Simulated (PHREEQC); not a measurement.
PHREEQC input (ion-association model, wateq4f.dat):

```
SOLUTION 1
  temp 55
  units mg/L
  pH 2.24
  pe 10.1
  Na 43.9
  K 30.3
  Ca 14.5
  Mg 21.7
  Cl 59.1
  S(6) 725 as SO4
  Al 0.0701
  Mn(2) 0.0285
  Zn 0.0591
  Li 0.0202
END
```

Output (species under 1e-12 mol/kgw left out):

```
Initial solution 1.

-----------------------------Solution composition------------------------------

	Elements           Molality       Moles

	Al                2.600e-06   2.600e-06
	Ca                3.621e-04   3.621e-04
	Cl                1.668e-03   1.668e-03
	K                 7.756e-04   7.756e-04
	Li                2.914e-06   2.914e-06
	Mg                8.934e-04   8.934e-04
	Mn(2)             5.192e-07   5.192e-07
	Na                1.911e-03   1.911e-03
	S(6)              7.554e-03   7.554e-03
	Zn                9.049e-07   9.049e-07

----------------------------Description of solution----------------------------

                                       pH  =   2.240
                                       pe  =  10.100
                        Activity of water  =   1.000
                 Ionic strength (mol/kgw)  =   1.649e-02
                       Mass of water (kg)  =   1.000e+00
                 Total alkalinity (eq/kg)  =  -9.549e-03
                       Temperature (°C)  =  55.00
                  Electrical balance (eq)  =  -2.016e-03
 Percent error, 100*(Cat-|An|)/(Cat+|An|)  =  -8.60
                               Iterations  =   6
                                  Total H  = 1.110220e+02
                                  Total O  = 5.553643e+01

----------------------------Distribution of species----------------------------

                                               Log       Log       Log    mole V
   Species          Molality    Activity  Molality  Activity     Gamma  cm³/mol

   H+              6.457e-03   5.754e-03    -2.190    -2.240    -0.050      0.00
   OH-             1.411e-11   1.228e-11   -10.851   -10.911    -0.060     (0)
   H2O             5.551e+01   9.997e-01     1.744    -0.000     0.000     18.28
Al            2.600e-06
   AlSO4+          1.969e-06   1.722e-06    -5.706    -5.764    -0.058     (0)
   Al+3            4.614e-07   1.635e-07    -6.336    -6.786    -0.451     (0)
   Al(SO4)2-       1.652e-07   1.445e-07    -6.782    -6.840    -0.058     (0)
   AlOH+2          2.976e-09   1.771e-09    -8.526    -8.752    -0.225     (0)
   AlHSO4+2        2.188e-09   1.273e-09    -8.660    -8.895    -0.235     (0)
   Al(OH)2+        2.463e-11   2.163e-11   -10.609   -10.665    -0.056     (0)
Ca            3.621e-04
   Ca+2            2.627e-04   1.562e-04    -3.581    -3.806    -0.226     (0)
   CaSO4           9.365e-05   9.400e-05    -4.029    -4.027     0.002     (0)
   CaHSO4+         5.803e-06   5.068e-06    -5.236    -5.295    -0.059     (0)
Cl            1.668e-03
   Cl-             1.668e-03   1.453e-03    -2.778    -2.838    -0.060     (0)
   ZnCl+           5.696e-09   4.970e-09    -8.244    -8.304    -0.059     (0)
   MnCl+           1.482e-09   1.299e-09    -8.829    -8.886    -0.057     (0)
   ZnCl2           8.405e-12   8.437e-12   -11.075   -11.074     0.002     (0)
K             7.756e-04
   K+              7.558e-04   6.582e-04    -3.122    -3.182    -0.060     (0)
   KSO4-           1.981e-05   1.740e-05    -4.703    -4.759    -0.056     (0)
Li            2.914e-06
   Li+             2.884e-06   2.540e-06    -5.540    -5.595    -0.055     (0)
   LiSO4-          2.957e-08   2.593e-08    -7.529    -7.586    -0.057     (0)
Mg            8.934e-04
   Mg+2            5.375e-04   3.229e-04    -3.270    -3.491    -0.221     (0)
   MgSO4           3.559e-04   3.573e-04    -3.449    -3.447     0.002     (0)
   MgOH+           2.705e-12   2.387e-12   -11.568   -11.622    -0.054     (0)
Mn(2)         5.192e-07
   Mn+2            3.648e-07   2.195e-07    -6.438    -6.659    -0.221     (0)
   MnSO4           1.529e-07   1.535e-07    -6.815    -6.814     0.002     (0)
   MnCl+           1.482e-09   1.299e-09    -8.829    -8.886    -0.057     (0)
Na            1.911e-03
   Na+             1.885e-03   1.650e-03    -2.725    -2.783    -0.058     (0)
   NaSO4-          2.616e-05   2.298e-05    -4.582    -4.639    -0.056     (0)
S(6)          7.554e-03
   SO4-2           3.964e-03   2.339e-03    -2.402    -2.631    -0.229     (0)
   HSO4-           3.086e-03   2.699e-03    -2.511    -2.569    -0.058     (0)
   MgSO4           3.559e-04   3.573e-04    -3.449    -3.447     0.002     (0)
   CaSO4           9.365e-05   9.400e-05    -4.029    -4.027     0.002     (0)
   NaSO4-          2.616e-05   2.298e-05    -4.582    -4.639    -0.056     (0)
   KSO4-           1.981e-05   1.740e-05    -4.703    -4.759    -0.056     (0)
   CaHSO4+         5.803e-06   5.068e-06    -5.236    -5.295    -0.059     (0)
   AlSO4+          1.969e-06   1.722e-06    -5.706    -5.764    -0.058     (0)
   ZnSO4           2.573e-07   2.583e-07    -6.589    -6.588     0.002     (0)
   Al(SO4)2-       1.652e-07   1.445e-07    -6.782    -6.840    -0.058     (0)
   MnSO4           1.529e-07   1.535e-07    -6.815    -6.814     0.002     (0)
   LiSO4-          2.957e-08   2.593e-08    -7.529    -7.586    -0.057     (0)
   Zn(SO4)2-2      6.842e-09   3.981e-09    -8.165    -8.400    -0.235     (0)
   AlHSO4+2        2.188e-09   1.273e-09    -8.660    -8.895    -0.235     (0)
Zn            9.049e-07
   Zn+2            6.350e-07   3.820e-07    -6.197    -6.418    -0.221     (0)
   ZnSO4           2.573e-07   2.583e-07    -6.589    -6.588     0.002     (0)
   Zn(SO4)2-2      6.842e-09   3.981e-09    -8.165    -8.400    -0.235     (0)
   ZnCl+           5.696e-09   4.970e-09    -8.244    -8.304    -0.059     (0)
   ZnCl2           8.405e-12   8.437e-12   -11.075   -11.074     0.002     (0)

------------------------------Saturation indices-------------------------------

  Phase               SI** log IAP   log K(328 K,   1 atm)

  Al(OH)3(a)       -9.09     -0.07    9.02  Al(OH)3
  AlumK           -10.55    -15.23   -4.69  KAl(SO4)2:12H2O
  Alunite         -10.60    -15.36   -4.77  KAl3(SO4)2(OH)6
  Basaluminite    -30.08     -7.38   22.70  Al4(OH)10SO4
  Bianchite        -7.27     -9.05   -1.78  ZnSO4:6H2O
  Birnessite      -21.10     22.50   43.60  MnO2
  Boehmite         -6.76     -0.07    6.70  AlOOH
  Brucite         -14.04      0.99   15.02  Mg(OH)2
  Diaspore         -5.29     -0.07    5.23  AlOOH
  Epsomite         -4.17     -6.12   -1.95  MgSO4:7H2O
  Gibbsite         -6.65     -0.07    6.58  Al(OH)3
  Goslarite        -7.31     -9.05   -1.74  ZnSO4:7H2O
  Gypsum           -1.80     -6.44   -4.64  CaSO4:2H2O
  H2(g)           -24.68    -27.95   -3.27  H2
  H2O(g)           -0.80     -0.00    0.80  H2O
  Halite           -7.26     -5.62    1.64  NaCl
  Hausmannite     -36.14     18.14   54.29  Mn3O4
  Jurbanite        -3.95     -7.18   -3.23  AlOHSO4
  Manganite       -15.18     10.16   25.34  MnOOH
  Mirabilite       -8.36     -8.20    0.16  Na2SO4:10H2O
  MnCl2:4H2O      -16.21    -12.33    3.87  MnCl2:4H2O
  MnSO4           -10.92     -9.29    1.63  MnSO4
  Nsutite         -20.06     22.50   42.56  MnO2
  O2(g)           -24.64    -27.69   -3.05  O2
  Portlandite     -20.05      0.67   20.72  Ca(OH)2
  Pyrochroite     -17.38     -2.18   15.20  Mn(OH)2
  Pyrolusite      -14.52     22.50   37.02  MnO2
  Thenardite       -7.98     -8.20   -0.22  Na2SO4
  Zincite(c)      -11.61     -1.94    9.68  ZnO
  Zincosite       -10.77     -9.05    1.72  ZnSO4
  Zn(OH)2-a       -14.39     -1.94   12.45  Zn(OH)2
  Zn(OH)2-b       -13.69     -1.94   11.75  Zn(OH)2
  Zn(OH)2-c       -14.14     -1.94   12.20  Zn(OH)2
  Zn(OH)2-e       -13.44     -1.94   11.50  Zn(OH)2
  Zn(OH)2-g       -13.65     -1.94   11.71  Zn(OH)2
  Zn2(OH)2SO4     -18.49    -10.99    7.50  Zn2(OH)2SO4
  Zn2(OH)3Cl      -24.15     -8.95   15.20  Zn2(OH)3Cl
  Zn3O(SO4)2      -34.90    -20.04   14.87  ZnO:2ZnSO4
  Zn4(OH)6SO4     -43.26    -14.86   28.40  Zn4(OH)6SO4
  Zn5(OH)8Cl2     -58.35    -19.85   38.50  Zn5(OH)8Cl2
  ZnCl2           -17.95    -12.09    5.86  ZnCl2
  ZnMetal         -49.91    -26.62   23.29  Zn
  ZnO(a)          -13.25     -1.94   11.31  ZnO
  ZnSO4:H2O        -7.77     -9.05   -1.28  ZnSO4:H2O

**For a gas, SI = log10(fugacity). Fugacity = pressure * phi / 1 atm.
  For ideal gases, phi = 1.
```

Precipitation was switched off in this run. Away from 25 °C the constants follow the database's enthalpies or fits; those with neither stay at their 25 °C values. Rows of some solids may be left out of the saturation table. Solids whose constants lack an enthalpy keep their 25 °C log K in the table.
